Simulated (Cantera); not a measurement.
Standard-state values (1 bar) from the NASA 1993 polynomials, evaluated with Cantera. Values are per mole of reaction as written; species without (g) are pure solids or liquids, kept so even where they would boil at 1 bar.

TiCl2 + 2 HCl(g) → H2(g) + TiCl4(g), with ΔH° = -63.1 kJ and ΔS° = 24.4 J/K at 300 K.

Task: How far is the shortcut ΔG° ≈ ΔH°(300 K) − T·ΔS°(300 K) from the full temperature-dependent value at 550, 600, 650, 700, 750, 800, 850, 900, 950, 1000 K?

Result: 
```json
[
 {"T (K)": "550", "shortcut (kJ)": "-76.5", "full (kJ)": "-76.3", "difference (kJ)": "-0.2", "difference in log10 K": "0.02"},
 {"T (K)": "600", "shortcut (kJ)": "-77.7", "full (kJ)": "-77.4", "difference (kJ)": "-0.3", "difference in log10 K": "0.03"},
 {"T (K)": "650", "shortcut (kJ)": "-79.0", "full (kJ)": "-78.6", "difference (kJ)": "-0.4", "difference in log10 K": "0.03"},
 {"T (K)": "700", "shortcut (kJ)": "-80.2", "full (kJ)": "-79.7", "difference (kJ)": "-0.5", "difference in log10 K": "0.04"},
 {"T (K)": "750", "shortcut (kJ)": "-81.4", "full (kJ)": "-80.7", "difference (kJ)": "-0.7", "difference in log10 K": "0.05"},
 {"T (K)": "800", "shortcut (kJ)": "-82.6", "full (kJ)": "-81.8", "difference (kJ)": "-0.8", "difference in log10 K": "0.05"},
 {"T (K)": "850", "shortcut (kJ)": "-83.8", "full (kJ)": "-82.8", "difference (kJ)": "-1.0", "difference in log10 K": "0.06"},
 {"T (K)": "900", "shortcut (kJ)": "-85.1", "full (kJ)": "-83.8", "difference (kJ)": "-1.2", "difference in log10 K": "0.07"},
 {"T (K)": "950", "shortcut (kJ)": "-86.3", "full (kJ)": "-84.8", "difference (kJ)": "-1.5", "difference in log10 K": "0.08"},
 {"T (K)": "1000", "shortcut (kJ)": "-87.5", "full (kJ)": "-85.8", "difference (kJ)": "-1.7", "difference in log10 K": "0.09"}
]
```
The shortcut ignores the heat-capacity change of the reaction.
